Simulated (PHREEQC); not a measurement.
Part of a PHREEQC output (ion-association model, phreeqc.dat) (species under 1e-09 mol/kgw left out):

```
Initial solution 1.

-----------------------------Solution composition------------------------------

	Elements           Molality       Moles

	Cl                7.800e-03   7.800e-03
	F                 8.028e-02   8.028e-02
	N(-3)             6.160e-03   6.160e-03
	Si                3.000e-05   3.000e-05

----------------------------Description of solution----------------------------

                                       pH  =   2.023      Charge balance
                                       pe  =   4.000
    Specific Conductance (µS/cm,  20°C)  = 4218
                        Density (g/cm³)  =   1.01246
                               Volume (L)  =   0.98966
                        Activity of water  =   0.998
                 Ionic strength (mol/kgw)  =   1.675e-02
                       Mass of water (kg)  =   1.000e+00
                 Total alkalinity (eq/kg)  =  -8.192e-02
                       Temperature (°C)  =  20.00
                           Pressure (atm)  = 300.00
                  Electrical balance (eq)  =  -5.814e-16
 Percent error, 100*(Cat-|An|)/(Cat+|An|)  =  -0.00
                               Iterations  =  16
                                  Total H  = 1.111189e+02
                                  Total O  = 5.550622e+01

----------------------------Distribution of species----------------------------

                                               Log       Log       Log    mole V
   Species          Molality    Activity  Molality  Activity     Gamma  cm³/mol

   H+              1.056e-02   9.481e-03    -1.976    -2.023    -0.047      0.00
   H2O             5.551e+01   9.982e-01     1.744    -0.001     0.000     17.81
Cl            7.800e-03
   Cl-             7.800e-03   6.862e-03    -2.108    -2.164    -0.056     18.20
F             8.028e-02
   HF              6.960e-02   6.987e-02    -1.157    -1.156     0.002     12.86
   F-              7.218e-03   6.342e-03    -2.142    -2.198    -0.056     -0.50
   HF2-            1.640e-03   1.446e-03    -2.785    -2.840    -0.055     22.04
   SiF6-2          3.000e-05   1.837e-05    -4.523    -4.736    -0.213     41.67
N(-3)         6.160e-03
   NH4+            6.160e-03   5.385e-03    -2.210    -2.269    -0.058     18.39
Si            3.000e-05
   SiF6-2          3.000e-05   1.837e-05    -4.523    -4.736    -0.213     41.67

------------------------------Saturation indices-------------------------------

  Phase               SI** log IAP   log K(293 K, 300 atm)

  Chalcedony       -9.92    -13.50   -3.58  SiO2
  H2(g)           -12.09    -15.33   -3.24  H2
  H2O(g)           -1.54     -0.00    1.54  H2O
  NH3(g)          -11.45     -9.68    1.77  NH3
  O2(g)           -60.63    -63.64   -3.01  O2
  Quartz           -9.48    -13.50   -4.03  SiO2
  SiO2(a)         -10.65    -13.50   -2.85  SiO2

**For a gas, SI = log10(fugacity). Fugacity = pressure * phi / 1 atm.
  For ideal gases, phi = 1.
```

What share of the F does its main species hold, and what mean charge does dissolved F carry?

HF holds 87 % of the F; over all its species the charge per F is -0.11.

No solid was allowed to form. Under pressure, the constants of complexes without a molar volume in the database are unreliable. SiF6-2 is the database's only silicon fluoride. Rows of some solids may be left out of the saturation table. The pe isn't typed and stays at its default of 4, so the indices of metals, sulfur and redox gases mean little. The printed conductance leaves out ions that have no diffusion coefficient in the database. Solids without a molar volume get a wrong pressure term in the table.
